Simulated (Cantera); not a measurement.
A perfectly stirred reactor is fed with C₂H₄ : O₂ : N₂ = 1.4 : 3.41 : 18.1 (molar parts), equivalence ratio 1.2, at 4650 Torr; it is adiabatic with a 350 K inlet, and is followed from long to short residence time, starting on the burning branch (τ in s: 0.24, 0.11, 0.046, 0.02, 0.0087, 0.0038, 0.0017, 0.00072, 0.00031, 0.00014, 6e-05).

Computed with Cantera and GRI-Mech 3.0 (53 species, 325 reactions). GRI-Mech 3.0 was tuned for natural gas; its chemistry of ethylene as a main component is partial and can be far from experiment.

One state of this run: T (K) = 2023; x C₂H₄ = 7.40e-6; x O₂ = 0.000168; x CH₂O = 1.51e-6; x H₂O = 0.101; x C₂H₆ = 2.14e-9; x NO₂ = 4.26e-9; x C₂H₂ = 0.000123. x: mole fraction; the columns are a selection and need not sum to one.

Which value of τ (s) does it belong to?
A) 0.11
B) 0.020
C) 0.0087
D) 6.0e-5

B, 0.020
